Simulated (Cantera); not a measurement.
Input (Python, Cantera) and output of one run.

```python
import numpy as np
import cantera as ct

gas_names = [...]  # 140 gases of nasa_gas.yaml made of C, Fe, H, N, O
cond_names = """
    C(gr) C6H6(L) C7H8(L) C8H18(L),n-octa Fe(a) Fe(c) Fe(d) Fe(L) FeC5O5(L) FeO(s) FeO(L) Fe(OH)2(s)
    Fe(OH)3(s) Fe2O3(s) Fe3O4(s) H2O(s) H2O(L)
""".split()


# ... load() reads the species with a 1 bar reference pressure and builds the phases ...
atoms = {
    'Fe': {'Fe': 1},
    'CO': {'C': 1, 'O': 1},
    'NH3': {'N': 1, 'H': 3},
}
top_T = {'C(gr)': 4500, 'Fe2O3(s)': 1830, 'Fe3O4(s)': 1870}  # K; cautious upper limits of use, not melting points


# ... equilibrate(T, P, feed) seeds the gas with the atoms and calls Mixture.equilibrate('TP', solver="vcs", rtol=1e-11, max_steps=5000) ...
results = []
feed = {'Fe': 1, 'CO': 8.8, 'NH3': 18}  # mol
P = 32  # Pa
for T in [800, 900, 1000, 1100, 1200, 1300, 1400, 1500, 1600, 1700, 1800, 1900, 2000]:
    mix = equilibrate(T, P, feed)
    results.append((T, P, feed, dict(zip(mix.species_names, mix.species_moles))))

top = {s: max(r[3][s] / sum(r[3][g] for g in gas_names) for r in results) for s in gas_names}
cols = sorted((s for s in top if top[s] > 1e-05), key=lambda s: -top[s])[:8]
seen = [c for c in cond_names if any(r[3].get(c, 0) > 1e-12 for r in results)]
print("log10 of partial pressures in bar; condensed amounts in mol")
print(f"{'T/K':>10s}" + "".join(f"{s[:9]:>10s}" for s in cols + seen))
for T, P, feed, n in results:
    ng = sum(n[g] for g in gas_names)
    print(f"{T:10.4g}" + "".join(f"{np.log10(max(n[s] / ng * P / 1e5, 1e-99)):10.3f}" for s in cols)
          + "".join(f"{n.get(c, 0):10.4g}" for c in seen))
```

It prints:

```
log10 of partial pressures in bar; condensed amounts in mol
       T/K        H2        N2        CO         H        Fe       CO2       H2O       CH4     C(gr)     Fe(a)     Fe(c)     Fe(d)
       800    -3.715    -4.191    -4.208   -13.395   -19.190    -6.421    -6.553    -7.301   0.08503         1         0         0
       900    -3.715    -4.192    -4.202   -11.790   -16.204    -7.657    -7.532    -7.935  0.005558         1         0         0
      1000    -3.715    -4.192    -4.202   -10.501   -13.827    -8.650    -8.320    -8.450 0.0004061         1         0         0
      1100    -3.715    -4.192    -4.202    -9.445   -11.899    -9.245    -8.752    -9.087         0         1         0         0
      1200    -3.715    -4.192    -4.202    -8.562   -10.304    -9.446    -8.822    -9.911         0         0         1         0
      1300    -3.715    -4.192    -4.202    -7.814    -8.962    -9.562    -8.829   -10.661         0         0    0.9998         0
      1400    -3.715    -4.192    -4.202    -7.170    -7.815    -9.652    -8.829   -11.311         0         0    0.9979         0
      1500    -3.715    -4.192    -4.202    -6.612    -6.824    -9.728    -8.828   -11.875         0         0     0.979         0
      1600    -3.718    -4.194    -4.204    -6.123    -5.960    -9.794    -8.830   -12.373         0         0    0.8458         0
      1700    -3.727    -4.202    -4.212    -5.695    -5.201    -9.860    -8.842   -12.828         0         0         0   0.09842
      1800    -3.733    -4.205    -4.215    -5.313    -5.159    -9.910    -8.847   -13.226         0         0         0         0
      1900    -3.744    -4.209    -4.219    -4.973    -5.163    -9.956    -8.857   -13.593         0         0         0         0
      2000    -3.765    -4.216    -4.226    -4.671    -5.170   -10.000    -8.878   -13.947         0         0         0         0
```

Cantera equilibrium calculation (NASA polynomials, part measured and part estimated; ideal gas, pure solids and liquids). Condensed phases not in the tables: cementite and carbon dissolved in iron.
